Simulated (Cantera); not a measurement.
A freely propagating, adiabatic, planar premixed flame of 4.94 % C2H4, 20.0 % O2, 75.1 % N2, unburnt at 550 K and 0.132 atm; mixture-averaged transport, grid criteria slope 0.08 and curve 0.16, no radiation.

Computed with Cantera and GRI-Mech 3.0 (53 species, 325 reactions). GRI-Mech 3.0 was tuned for natural gas; its chemistry of ethylene as a main component is partial and can be far from experiment. Burning velocities carry a grid error of a few per cent, more on coarse grids.

x: mole fraction of selected species; z is measured from the peak of heat release.

| z (mm) | T (K) | u (m/s) | x C2H4 | x O2 | x CH3 | x H2O2 | x NO2 | x C2H2 |
|---|---|---|---|---|---|---|---|---|
| -5.66 | 550 | 2.15 | 0.0494 | 0.200 | <1e-8 | <1e-8 | <1e-8 | <1e-8 |
| -3.77 | 550 | 2.15 | 0.0494 | 0.200 | 5.34e-8 | (withheld) | <1e-8 | 1.74e-8 |
| -2.83 | 551 | 2.16 | 0.0493 | 0.200 | 3.15e-7 | (withheld) | <1e-8 | 1.66e-7 |
| -1.89 | 559 | 2.19 | 0.0491 | 0.199 | 2.62e-6 | (withheld) | <1e-8 | 2.60e-6 |
| -0.944 | 739 | 2.93 | 0.0432 | 0.185 | 0.000189 | (withheld) | <1e-8 | 0.000128 |
| -0.472 | 1090 | 4.38 | 0.0279 | 0.154 | 0.000573 | (withheld) | <1e-8 | 0.000624 |
| 0 | 1467 | 5.99 | 0.00844 | 0.115 | 0.000636 | (withheld) | <1e-8 | 0.00104 |
| 0.472 | 1654 | 6.79 | 0.000817 | 0.0894 | 0.000147 | (withheld) | <1e-8 | 0.000268 |
| 0.944 | 1697 | 6.97 | 3.05e-5 | 0.0779 | 1.03e-5 | 1.12e-7 | <1e-8 | 1.36e-5 |
| 1.89 | 1722 | 7.05 | 2.50e-8 | 0.0693 | 3.86e-8 | 1.04e-7 | <1e-8 | 1.29e-8 |
| 3.77 | 1755 | 7.15 | <1e-8 | 0.0638 | <1e-8 | (withheld) | <1e-8 | <1e-8 |
| 7.55 | 1796 | 7.29 | <1e-8 | 0.0613 | <1e-8 | (withheld) | <1e-8 | <1e-8 |
| 15.1 | 1853 | 7.49 | <1e-8 | 0.0602 | <1e-8 | (withheld) | <1e-8 | <1e-8 |

What belongs in the gaps?


- -3.77, x H2O2: 5.30e-8
- -2.83, x H2O2: 4.01e-7
- -1.89, x H2O2: 4.11e-6
- -0.944, x H2O2: 3.18e-5
- -0.472, x H2O2: 3.95e-5
- 0, x H2O2: 6.32e-6
- 0.472, x H2O2: 2.31e-7
- 3.77, x H2O2: 9.36e-8
- 7.55, x H2O2: 7.90e-8
- 15.1, x H2O2: 6.12e-8
